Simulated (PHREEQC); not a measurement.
PHREEQC input (ion-association model, phreeqc.dat):

```
SOLUTION 1
  temp 25
  units mol/kgw
  pH 7 charge
  N(-3) 0.0015
  Si 0.0004
  K 0.0104
  P 0.0048
END
```

Output (species under 1e-12 mol/kgw left out):

```
Initial solution 1.

-----------------------------Solution composition------------------------------

	Elements           Molality       Moles

	K                 1.040e-02   1.040e-02
	N(-3)             1.500e-03   1.500e-03
	P                 4.800e-03   4.800e-03
	Si                4.000e-04   4.000e-04

----------------------------Description of solution----------------------------

                                       pH  =  10.543      Charge balance
                                       pe  =   4.000
    Specific Conductance (µS/cm,  25°C)  = 1201
                        Density (g/cm³)  =   0.99781
                               Volume (L)  =   1.00314
                        Activity of water  =   1.000
                 Ionic strength (mol/kgw)  =   1.544e-02
                       Mass of water (kg)  =   1.000e+00
                 Total alkalinity (eq/kg)  =   7.100e-03
                       Temperature (°C)  =  25.00
                  Electrical balance (eq)  =   1.760e-16
 Percent error, 100*(Cat-|An|)/(Cat+|An|)  =   0.00
                               Iterations  =   9
                                  Total H  = 1.110233e+02
                                  Total O  = 5.552742e+01

----------------------------Distribution of species----------------------------

                                               Log       Log       Log    mole V
   Species          Molality    Activity  Molality  Activity     Gamma  cm³/mol

   OH-             4.018e-04   3.537e-04    -3.396    -3.451    -0.055     -4.00
   H+              3.183e-11   2.861e-11   -10.497   -10.543    -0.046      0.00
   H2O             5.551e+01   9.997e-01     1.744    -0.000     0.000     18.07
K             1.040e-02
   K+              1.034e-02   9.108e-03    -1.985    -2.041    -0.055      9.09
   KHPO4-          5.674e-05   5.035e-05    -4.246    -4.298    -0.052     38.22
N(-3)         1.500e-03
   NH3             1.418e-03   1.423e-03    -2.848    -2.847     0.002     24.42
   NH4+            8.158e-05   7.146e-05    -4.088    -4.146    -0.058     18.04
P             4.800e-03
   HPO4-2          4.604e-03   2.835e-03    -2.337    -2.547    -0.211      7.06
   PO4-3           1.382e-04   4.467e-05    -3.860    -4.350    -0.490    -22.47
   KHPO4-          5.674e-05   5.035e-05    -4.246    -4.298    -0.052     38.22
   H2PO4-          1.472e-06   1.306e-06    -5.832    -5.884    -0.052     33.31
Si            4.000e-04
   H3SiO4-         3.407e-04   3.006e-04    -3.468    -3.522    -0.054     28.06
   H4SiO4          5.811e-05   5.832e-05    -4.236    -4.234     0.002     52.08
   H2SiO4-2        1.153e-06   7.146e-07    -5.938    -6.146    -0.208     (0)

------------------------------Saturation indices-------------------------------

  Phase               SI** log IAP   log K(298 K,   1 atm)

  Chalcedony       -0.68     -4.23   -3.55  SiO2
  H2(g)           -29.14    -32.24   -3.10  H2
  H2O(g)           -1.50     -0.00    1.50  H2O
  NH3(g)           -4.64     -2.85    1.80  NH3
  O2(g)           -25.01    -27.91   -2.89  O2
  Quartz           -0.25     -4.23   -3.98  SiO2
  SiO2(a)          -1.52     -4.23   -2.71  SiO2

**For a gas, SI = log10(fugacity). Fugacity = pressure * phi / 1 atm.
  For ideal gases, phi = 1.
```

Precipitation was switched off in this run. Complexes and solids missing from the database can't appear. Rows of some solids may be left out of the saturation table. The pe isn't typed and stays at its default of 4, so the indices of metals, sulfur and redox gases mean little.
